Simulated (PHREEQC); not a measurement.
PHREEQC input (ion-association model, phreeqc.dat):

```
SOLUTION 1
  temp 35
  units mol/kgw
  pH 7 charge
  Cl 0.196
  Zn 0.033
  K 0.13
  S(6) 0.0014
END
```

Output:

```
Initial solution 1.

-----------------------------Solution composition------------------------------

	Elements           Molality       Moles

	Cl                1.960e-01   1.960e-01
	K                 1.300e-01   1.300e-01
	S(6)              1.400e-03   1.400e-03
	Zn                3.300e-02   3.300e-02

----------------------------Description of solution----------------------------

                                       pH  =   2.666      Charge balance
                                       pe  =   4.000
    Specific Conductance (µS/cm,  35°C)  = 26211
                        Density (g/cm³)  =   1.00410
                               Volume (L)  =   1.01018
                        Activity of water  =   0.994
                 Ionic strength (mol/kgw)  =   2.175e-01
                       Mass of water (kg)  =   1.000e+00
                 Total alkalinity (eq/kg)  =  -2.800e-03
                       Temperature (°C)  =  35.00
                  Electrical balance (eq)  =   7.574e-15
 Percent error, 100*(Cat-|An|)/(Cat+|An|)  =   0.00
                               Iterations  =   7
                                  Total H  = 1.110152e+02
                                  Total O  = 5.551182e+01

----------------------------Distribution of species----------------------------

                                               Log       Log       Log    mole V
   Species          Molality    Activity  Molality  Activity     Gamma  cm³/mol

   H+              2.727e-03   2.158e-03    -2.564    -2.666    -0.102      0.00
   OH-             1.384e-11   9.630e-12   -10.859   -11.016    -0.157     -3.16
   H2O             5.551e+01   9.940e-01     1.744    -0.003     0.000     18.12
Cl            1.960e-01
   Cl-             1.886e-01   1.330e-01    -0.724    -0.876    -0.152     18.69
   ZnCl+           5.749e-03   4.071e-03    -2.240    -2.390    -0.150     -5.93
   ZnCl2           5.608e-04   5.896e-04    -3.251    -3.229     0.022     84.94
   ZnCl3-          1.317e-04   9.328e-05    -3.880    -4.030    -0.150     16.53
   ZnCl4-2         2.368e-05   6.716e-06    -4.626    -5.173    -0.547    148.82
   ZnOHCl          1.432e-08   1.505e-08    -7.844    -7.822     0.022     (0)
H(0)          5.697e-17
   H2              2.848e-17   2.995e-17   -16.545   -16.524     0.022     28.60
K             1.300e-01
   K+              1.298e-01   9.102e-02    -0.887    -1.041    -0.154      9.65
   KSO4-           2.119e-04   1.563e-04    -3.674    -3.806    -0.132     34.73
O(0)          0.000e+00
   O2              0.000e+00   0.000e+00   -56.237   -56.215     0.022     31.10
S(6)          1.400e-03
   SO4-2           7.426e-04   2.064e-04    -3.129    -3.685    -0.556     17.28
   ZnSO4           3.679e-04   3.868e-04    -3.434    -3.412     0.022     20.32
   KSO4-           2.119e-04   1.563e-04    -3.674    -3.806    -0.132     34.73
   HSO4-           7.351e-05   5.433e-05    -4.134    -4.265    -0.131     41.24
   Zn(SO4)2-2      2.018e-06   6.025e-07    -5.695    -6.220    -0.525     -2.88
Zn            3.300e-02
   Zn+2            2.617e-02   7.420e-03    -1.582    -2.130    -0.547    -25.00
   ZnCl+           5.749e-03   4.071e-03    -2.240    -2.390    -0.150     -5.93
   ZnCl2           5.608e-04   5.896e-04    -3.251    -3.229     0.022     84.94
   ZnSO4           3.679e-04   3.868e-04    -3.434    -3.412     0.022     20.32
   ZnCl3-          1.317e-04   9.328e-05    -3.880    -4.030    -0.150     16.53
   ZnCl4-2         2.368e-05   6.716e-06    -4.626    -5.173    -0.547    148.82
   Zn(SO4)2-2      2.018e-06   6.025e-07    -5.695    -6.220    -0.525     -2.88
   ZnOHCl          1.432e-08   1.505e-08    -7.844    -7.822     0.022     (0)
   ZnOH+           1.056e-08   7.806e-09    -7.976    -8.108    -0.131     (0)
   Zn(OH)2         1.885e-14   1.981e-14   -13.725   -13.703     0.022     (0)
   Zn(OH)3-        3.904e-23   2.885e-23   -22.409   -22.540    -0.131     (0)
   Zn(OH)4-2       7.055e-33   2.106e-33   -32.152   -32.677    -0.525     (0)

------------------------------Saturation indices-------------------------------

  Phase               SI** log IAP   log K(308 K,   1 atm)

  H2(g)           -13.40    -16.52   -3.12  H2
  H2O(g)           -1.26     -0.00    1.26  H2O
  O2(g)           -53.26    -56.22   -2.96  O2
  Sylvite          -2.87     -1.92    0.95  KCl
  Zn(OH)2(e)       -8.30      3.20   11.50  Zn(OH)2

**For a gas, SI = log10(fugacity). Fugacity = pressure * phi / 1 atm.
  For ideal gases, phi = 1.
```

No solid was allowed to form. Rows of some solids may be left out of the saturation table. The pe isn't typed and stays at its default of 4, so the indices of metals, sulfur and redox gases mean little. Solids whose constants lack an enthalpy keep their 25 °C log K in the table.
